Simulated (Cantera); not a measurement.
Cantera with NASA thermochemical tables; ideal gases at 1 bar, condensed phases pure. Values are per mole of reaction as written; species without (g) are pure solids or liquids, kept so even where they would boil at 1 bar.

SiC2(g) + 3 Si = 2 Si2C(g), with ΔH° = 456.1 kJ and ΔS° = 191.4 J/K at 300 K.

Task: How far is the shortcut ΔG° ≈ ΔH°(300 K) − T·ΔS°(300 K) from the full temperature-dependent value at 825, 925, 1025, 1125, 1225, 1325, 1425, 1525, 1625, 1725, 1825 K?

Result: 
```json
[
 {"T (K)": "825", "shortcut (kJ)": "298.2", "full (kJ)": "302.7", "difference (kJ)": "-4.6", "difference in log10 K": "0.29", "condensed phases": "Si(s)"},
 {"T (K)": "925", "shortcut (kJ)": "279.0", "full (kJ)": "285.3", "difference (kJ)": "-6.3", "difference in log10 K": "0.35", "condensed phases": "Si(s)"},
 {"T (K)": "1025", "shortcut (kJ)": "259.9", "full (kJ)": "268.1", "difference (kJ)": "-8.2", "difference in log10 K": "0.42", "condensed phases": "Si(s)"},
 {"T (K)": "1125", "shortcut (kJ)": "240.8", "full (kJ)": "251.1", "difference (kJ)": "-10.3", "difference in log10 K": "0.48", "condensed phases": "Si(s)"},
 {"T (K)": "1225", "shortcut (kJ)": "221.6", "full (kJ)": "234.3", "difference (kJ)": "-12.7", "difference in log10 K": "0.54", "condensed phases": "Si(s)"},
 {"T (K)": "1325", "shortcut (kJ)": "202.5", "full (kJ)": "217.6", "difference (kJ)": "-15.2", "difference in log10 K": "0.60", "condensed phases": "Si(s)"},
 {"T (K)": "1425", "shortcut (kJ)": "183.4", "full (kJ)": "201.2", "difference (kJ)": "-17.8", "difference in log10 K": "0.65", "condensed phases": "Si(s)"},
 {"T (K)": "1525", "shortcut (kJ)": "164.2", "full (kJ)": "184.9", "difference (kJ)": "-20.7", "difference in log10 K": "0.71", "condensed phases": "Si(s)"},
 {"T (K)": "1625", "shortcut (kJ)": "145.1", "full (kJ)": "168.8", "difference (kJ)": "-23.7", "difference in log10 K": "0.76", "condensed phases": "Si(s)"},
 {"T (K)": "1725", "shortcut (kJ)": "126.0", "full (kJ)": "155.9", "difference (kJ)": "-30.0", "difference in log10 K": "0.91", "condensed phases": "Si(l)"},
 {"T (K)": "1825", "shortcut (kJ)": "106.8", "full (kJ)": "149.0", "difference (kJ)": "-42.2", "difference in log10 K": "1.21", "condensed phases": "Si(l)"}
]
```
The shortcut ignores heat capacities and the phase changes listed.
